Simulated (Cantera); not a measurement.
# Ti(OiPr)4 + N2 (titanium nitride, carbide and oxide coatings)

Charge: 1 mol Ti(OiPr)4, 11 mol N2, equilibrated at 1573 K and 1.00 bar.

Equilibrium computed with Cantera from the NASA thermochemical tables; the gas is ideal and each condensed phase is pure. Candidate condensed phases: C, C6H6, C7H8, C8H18, H2O, Ti, TiC, TiN, TiO, TiO2, Ti2O3, Ti3O5, Ti4O7; 139 gas species. The feed counts by its element totals alone. TiN: taken at fixed stoichiometry. Rates play no part.

The x(H2) is 0.490 and the x(N2) is 0.368. The x(CO) is 0.140 and the x(HCN) comes out as 0.000734. The x(CH4) is 0.000441. The x(H2O) is 7.15e-5 and the x(H) comes out as 2.85e-5. The x(HNC) comes out as 1.55e-5 and the x(NH3) comes out as 1.05e-5. The n(C(graphite)) comes out as 7.97 mol and the n(TiN(s)) comes out as 1.00 mol. The gas amount is 28.49 mol. The log10 activity of Ti2O3(s) (absent) is -3.24, the log10 activity of Ti3O5(s) (absent) comes out as -5.14 and the log10 activity of Ti(β) (absent) comes out as -6.06.
